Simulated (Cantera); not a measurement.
An isothermal, constant-pressure homogeneous reactor starts with 43.2 % CH₄, 43.2 % CO₂, 13.0 % H₂, 0.648 % N₂, at 2100 K and 1.68 atm.

Detailed kinetics in Cantera: GRI-Mech 3.0 (53 species, 325 reactions).

x: mole fraction; the columns are a selection and need not sum to one.

```csv
t (s),x CH₄,x CO₂,x H₂,x H,x HO₂
0.000300,0.0302,0.106,0.333,0.00130,1.03e-10
0.00111,0.0125,0.0358,0.343,0.00148,7.12e-11
0.00413,[?],[?],[?],0.00159,1.85e-11
0.0153,0.00425,0.00843,0.482,0.00168,2.90e-12
0.0569,[?],[?],0.515,0.00173,<1e-12
0.211,0.000522,0.000815,0.527,0.00175,<1e-12
0.783,0.000185,0.000226,0.530,0.00175,<1e-12
2.91,7.84e-5,6.40e-5,0.531,0.00175,<1e-12
10.8,4.38e-5,2.57e-5,0.531,0.00176,<1e-12
40.0,3.90e-5,2.22e-5,0.532,0.00176,<1e-12
```

Q: What belongs in the gaps?

A: 
- 0.00413, x CH₄: 0.00856
- 0.00413, x CO₂: 0.0201
- 0.00413, x H₂: 0.419
- 0.0569, x CH₄: 0.00158
- 0.0569, x CO₂: 0.00280
